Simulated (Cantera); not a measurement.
A perfectly stirred reactor is fed with C2H4 : O2 : N2 = 0.0097 : 0.016 : 1 (molar parts), at 6.20 bar; it is held at 1225 K, and followed from long to short residence time.

Cantera simulation using GRI-Mech 3.0 (53 species, 325 reactions); the numbers are that mechanism's predictions, not measurements. GRI-Mech 3.0 was tuned for natural gas; its chemistry of ethylene as a main component is partial and can be far from experiment.

Task: What does this change do: temperature 1225 to 1275 K?

Result: 
```csv
quantity,before,after
x(C2H4) at τ = 17.0 s,0.000302,0.000210
x(O2) at τ = 17.0 s,0.000119,0.000102
x(C2H2) at τ = 17.0 s,0.000575,0.000871
x(NO) at τ = 17.0 s,9.51e-11,2.07e-10
x(CH2O) at τ = 17.0 s,1.71e-6,1.10e-6
x(C2H4) at τ = 0.100 s,0.000962,0.000729
x(O2) at τ = 0.100 s,0.00129,0.00102
x(C2H2) at τ = 0.100 s,0.000309,0.000549
x(NO) at τ = 0.100 s,1.33e-9,2.97e-9
x(CH2O) at τ = 0.100 s,2.49e-5,1.51e-5
```

Task: What does this change do: temperature 1225 to 1250 K?

Result: 
```tsv
quantity	before	after
x(C2H4) at τ = 17.0 s	0.000302	0.000254
x(O2) at τ = 17.0 s	0.000119	0.000111
x(C2H2) at τ = 17.0 s	0.000575	0.000719
x(NO) at τ = 17.0 s	9.51e-11	1.38e-10
x(CH2O) at τ = 17.0 s	1.71e-6	1.37e-6
x(C2H4) at τ = 0.100 s	0.000962	0.000840
x(O2) at τ = 0.100 s	0.00129	0.00114
x(C2H2) at τ = 0.100 s	0.000309	0.000416
x(NO) at τ = 0.100 s	1.33e-9	2.00e-9
x(CH2O) at τ = 0.100 s	2.49e-5	1.93e-5
```
